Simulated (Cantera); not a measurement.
A perfectly stirred reactor is fed with C₂H₆ : O₂ : N₂ = 1 : 7.14 : 26.9 (molar parts), at 101000 Pa; it is adiabatic with a 648 K inlet, and is followed from long to short residence time, starting on the burning branch (τ in s: 0.24, 0.11, 0.05, 0.023, 0.011, 0.0049, 0.0022, 0.001, 0.00047, 0.00021, 9.8e-05, 4.5e-05).

Computed with Cantera and GRI-Mech 3.0 (53 species, 325 reactions).

Problem. What does this change do: inlet temperature 648 to 750 K?

Solution. 
```json
[
 {"quantity": "blow-out, bracketed by the residence times tried", "before": "burning at 0.210 ms, out at 98.0 µs", "after": "burning at 0.210 ms, out at 98.0 µs"},
 {"quantity": "x(C₂H₆) at τ = 0.240 s", "before": "6.58e-7", "after": "4.35e-7"},
 {"quantity": "x(O₂) at τ = 0.240 s", "before": "0.102", "after": "0.102"},
 {"quantity": "x(CO₂) at τ = 0.240 s", "before": "0.0560", "after": "0.0560"},
 {"quantity": "x(CH₂O) at τ = 0.240 s", "before": "2.26e-7", "after": "2.02e-7"},
 {"quantity": "x(CO) at τ = 0.240 s", "before": "0.000192", "after": "0.000214"},
 {"quantity": "x(C₂H₆) at τ = 2.20 ms", "before": "1.60e-5", "after": "1.18e-5"},
 {"quantity": "x(O₂) at τ = 2.20 ms", "before": "0.103", "after": "0.103"},
 {"quantity": "x(CO₂) at τ = 2.20 ms", "before": "0.0520", "after": "0.0521"},
 {"quantity": "x(CH₂O) at τ = 2.20 ms", "before": "8.80e-6", "after": "7.03e-6"},
 {"quantity": "x(CO) at τ = 2.20 ms", "before": "0.00384", "after": "0.00377"}
]
```
